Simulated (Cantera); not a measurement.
An isothermal, constant-pressure homogeneous reactor starts with 1.08 % C₂H₆, 0.325 % O₂, 98.6 % N₂, equivalence ratio 12, at 1500 K and 120000 Pa.

Model: GRI-Mech 3.0 (53 species, 325 reactions), integrated in Cantera. GRI-Mech 3.0 stops at C3 and has no aromatics, soot or wall deposition, so with more carbon than oxygen in the feed, carbon stays in small species such as C2H2 where larger ones or solid carbon would form.

x: mole fraction; the columns are a selection and need not sum to one.

| t (s) | x C₂H₆ | x O₂ | x NO | x CO | x C₂H₂ |
|---|---|---|---|---|---|
| 5.00e-5 | 0.00989 | 0.00323 | 3.22e-10 | [?] | 4.03e-6 |
| 0.000213 | 0.00534 | 0.00296 | 5.18e-9 | [?] | 0.000332 |
| 0.000910 | 0.000220 | 0.00163 | 3.50e-8 | [?] | 0.00387 |
| 0.00388 | 1.99e-5 | 0.000590 | 4.73e-8 | [?] | 0.00712 |
| 0.0166 | 5.07e-6 | 0.000178 | 3.89e-8 | 0.00326 | 0.00776 |
| 0.0707 | 1.11e-6 | 3.18e-5 | 3.18e-8 | 0.00341 | 0.00778 |
| 0.302 | 5.31e-7 | 7.87e-7 | 2.51e-8 | 0.00345 | 0.00780 |
| 1.29 | 3.92e-7 | <1e-12 | 1.15e-8 | 0.00349 | 0.00790 |
| 5.49 | 1.80e-7 | <1e-12 | 8.92e-10 | 0.00372 | 0.00804 |
| 23.4 | 6.65e-8 | <1e-12 | 3.56e-10 | [?] | 0.00786 |
| 100 | 2.47e-8 | <1e-12 | 1.04e-10 | [?] | 0.00733 |

### Question
Complete the blanks.

### Answer

- 5.00e-5, x CO: 3.23e-6
- 0.000213, x CO: 0.000130
- 0.000910, x CO: 0.00152
- 0.00388, x CO: 0.00282
- 23.4, x CO: 0.00455
- 100, x CO: 0.00592
